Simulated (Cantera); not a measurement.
Cantera with NASA thermochemical tables; ideal gases at 1 bar, condensed phases pure. Values are per mole of reaction as written; species without (g) are pure solids or liquids, kept so even where they would boil at 1 bar.

### Question
Between 375 and 975 K, where is each reaction favourable under standard conditions?
- Mg(OH)2 = 2 H(g) + Mg(g) + 2 O(g)

### Answer
- Mg(OH)2 = 2 H(g) + Mg(g) + 2 O(g): ΔG° is 1767 kJ at 375 K and 1380 kJ at 975 K; it stays positive (K < 1). ΔH° is 2007 kJ and ΔS° 643 J/K at 975 K.
